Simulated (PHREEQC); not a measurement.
PHREEQC input (ion-association model, wateq4f.dat):

```
SOLUTION 1
  temp 35
  units mmol/kgw
  pH 3.31
  pe 10.7
  Na 3.27
  K 0.356
  Ca 15.5
  Mg 2.32
  Cl 5.44
  S(6) 36.2
  Zn 0.00928
  Ni 0.693
END
```

Output (species under 1e-12 mol/kgw left out):

```
Initial solution 1.

-----------------------------Solution composition------------------------------

	Elements           Molality       Moles

	Ca                1.550e-02   1.550e-02
	Cl                5.440e-03   5.440e-03
	K                 3.560e-04   3.560e-04
	Mg                2.320e-03   2.320e-03
	Na                3.270e-03   3.270e-03
	Ni                6.930e-04   6.930e-04
	S(6)              3.620e-02   3.620e-02
	Zn                9.280e-06   9.280e-06

----------------------------Description of solution----------------------------

                                       pH  =   3.310
                                       pe  =  10.700
                        Activity of water  =   0.999
                 Ionic strength (mol/kgw)  =   7.612e-02
                       Mass of water (kg)  =   1.000e+00
                 Total alkalinity (eq/kg)  =  -1.408e-03
                       Temperature (°C)  =  35.00
                  Electrical balance (eq)  =  -3.576e-02
 Percent error, 100*(Cat-|An|)/(Cat+|An|)  = -43.96
                               Iterations  =   7
                                  Total H  = 1.110138e+02
                                  Total O  = 5.565102e+01

----------------------------Distribution of species----------------------------

                                               Log       Log       Log    mole V
   Species          Molality    Activity  Molality  Activity     Gamma  cm³/mol

   H+              5.871e-04   4.898e-04    -3.231    -3.310    -0.079      0.00
   OH-             5.379e-11   4.189e-11   -10.269   -10.378    -0.109     (0)
   H2O             5.551e+01   9.991e-01     1.744    -0.000     0.000     18.12
Ca            1.550e-02
   Ca+2            8.003e-03   3.328e-03    -2.097    -2.478    -0.381     (0)
   CaSO4           7.466e-03   7.597e-03    -2.127    -2.119     0.008     (0)
   CaHSO4+         3.148e-05   2.498e-05    -4.502    -4.602    -0.100     (0)
   CaOH+           1.394e-12   1.126e-12   -11.856   -11.948    -0.093     (0)
Cl            5.440e-03
   Cl-             5.438e-03   4.246e-03    -2.265    -2.372    -0.107     (0)
   NiCl+           1.975e-06   1.568e-06    -5.704    -5.805    -0.100     (0)
   ZnCl+           3.770e-08   2.960e-08    -7.424    -7.529    -0.105     (0)
   NiCl2           2.374e-08   2.416e-08    -7.624    -7.617     0.008     (0)
   ZnCl2           1.344e-10   1.368e-10    -9.871    -9.864     0.008     (0)
K             3.560e-04
   K+              3.282e-04   2.562e-04    -3.484    -3.591    -0.107     (0)
   KSO4-           2.780e-05   2.229e-05    -4.556    -4.652    -0.096     (0)
Mg            2.320e-03
   MgSO4           1.324e-03   1.347e-03    -2.878    -2.871     0.008     (0)
   Mg+2            9.963e-04   4.284e-04    -3.002    -3.368    -0.367     (0)
   MgOH+           9.351e-12   7.602e-12   -11.029   -11.119    -0.090     (0)
Na            3.270e-03
   Na+             3.099e-03   2.465e-03    -2.509    -2.608    -0.099     (0)
   NaSO4-          1.713e-04   1.374e-04    -3.766    -3.862    -0.096     (0)
Ni            6.930e-04
   Ni+2            3.706e-04   1.470e-04    -3.431    -3.833    -0.402     (0)
   NiSO4           3.200e-04   3.256e-04    -3.495    -3.487     0.008     (0)
   NiCl+           1.975e-06   1.568e-06    -5.704    -5.805    -0.100     (0)
   Ni(SO4)2-2      4.242e-07   1.682e-07    -6.372    -6.774    -0.402     (0)
   NiCl2           2.374e-08   2.416e-08    -7.624    -7.617     0.008     (0)
   NiOH+           1.030e-10   8.171e-11    -9.987   -10.088    -0.100     (0)
S(6)          3.620e-02
   SO4-2           2.606e-02   1.045e-02    -1.584    -1.981    -0.397     (0)
   CaSO4           7.466e-03   7.597e-03    -2.127    -2.119     0.008     (0)
   MgSO4           1.324e-03   1.347e-03    -2.878    -2.871     0.008     (0)
   HSO4-           7.891e-04   6.245e-04    -3.103    -3.204    -0.102     (0)
   NiSO4           3.200e-04   3.256e-04    -3.495    -3.487     0.008     (0)
   NaSO4-          1.713e-04   1.374e-04    -3.766    -3.862    -0.096     (0)
   CaHSO4+         3.148e-05   2.498e-05    -4.502    -4.602    -0.100     (0)
   KSO4-           2.780e-05   2.229e-05    -4.556    -4.652    -0.096     (0)
   ZnSO4           4.386e-06   4.464e-06    -5.358    -5.350     0.008     (0)
   Zn(SO4)2-2      8.878e-07   3.521e-07    -6.052    -6.453    -0.402     (0)
   Ni(SO4)2-2      4.242e-07   1.682e-07    -6.372    -6.774    -0.402     (0)
Zn            9.280e-06
   ZnSO4           4.386e-06   4.464e-06    -5.358    -5.350     0.008     (0)
   Zn+2            3.968e-06   1.691e-06    -5.401    -5.772    -0.371     (0)
   Zn(SO4)2-2      8.878e-07   3.521e-07    -6.052    -6.453    -0.402     (0)
   ZnCl+           3.770e-08   2.960e-08    -7.424    -7.529    -0.105     (0)
   ZnCl2           1.344e-10   1.368e-10    -9.871    -9.864     0.008     (0)
   ZnOH+           9.927e-12   7.878e-12   -11.003   -11.104    -0.100     (0)

------------------------------Saturation indices-------------------------------

  Phase               SI** log IAP   log K(308 K,   1 atm)

  Bianchite        -5.99     -7.76   -1.77  ZnSO4:6H2O
  Brucite         -12.94      3.25   16.20  Mg(OH)2
  Bunsenite        -9.09      2.79   11.88  NiO
  Epsomite         -3.28     -5.35   -2.07  MgSO4:7H2O
  Goslarite        -5.87     -7.76   -1.88  ZnSO4:7H2O
  Gypsum            0.13     -4.46   -4.59  CaSO4:2H2O
  H2(g)           -28.02    -31.21   -3.19  H2
  H2O(g)           -1.26     -0.00    1.26  H2O
  Halite           -6.58     -4.98    1.60  NaCl
  Mirabilite       -6.54     -7.20   -0.66  Na2SO4:10H2O
  Morenosite       -3.53     -5.82   -2.29  NiSO4:7H2O
  Ni(OH)2          -8.74      2.79   11.52  Ni(OH)2
  Ni4(OH)6SO4     -29.45      2.55   32.00  Ni4(OH)6SO4
  O2(g)           -23.88    -26.83   -2.96  O2
  Portlandite     -17.92      4.14   22.06  Ca(OH)2
  Retgersite       -3.80     -5.82   -2.01  NiSO4:6H2O
  Thenardite       -7.00     -7.20   -0.19  Na2SO4
  Zincite(c)       -9.77      0.85   10.62  ZnO
  Zincosite       -10.31     -7.75    2.55  ZnSO4
  Zn(OH)2-a       -11.60      0.85   12.45  Zn(OH)2
  Zn(OH)2-b       -10.90      0.85   11.75  Zn(OH)2
  Zn(OH)2-c       -11.35      0.85   12.20  Zn(OH)2
  Zn(OH)2-e       -10.65      0.85   11.50  Zn(OH)2
  Zn(OH)2-g       -10.86      0.85   11.71  Zn(OH)2
  Zn2(OH)2SO4     -14.41     -6.91    7.50  Zn2(OH)2SO4
  Zn2(OH)3Cl      -19.19     -3.99   15.20  Zn2(OH)3Cl
  Zn3O(SO4)2      -32.20    -14.66   17.55  ZnO:2ZnSO4
  Zn4(OH)6SO4     -33.61     -5.21   28.40  Zn4(OH)6SO4
  Zn5(OH)8Cl2     -45.63     -7.13   38.50  Zn5(OH)8Cl2
  ZnCl2           -17.13    -10.52    6.61  ZnCl2
  ZnMetal         -52.05    -27.17   24.88  Zn
  ZnO(a)          -10.46      0.85   11.31  ZnO
  ZnSO4:H2O        -6.93     -7.75   -0.82  ZnSO4:H2O

**For a gas, SI = log10(fugacity). Fugacity = pressure * phi / 1 atm.
  For ideal gases, phi = 1.
```

This is a speciation only: nothing precipitates in the calculation. Saturation is exceeded, for instance for Gypsum; the values hold only as long as no solid forms. Species that the database lacks are ignored. Rows of some solids may be left out of the saturation table. Solids whose constants lack an enthalpy keep their 25 °C log K in the table.
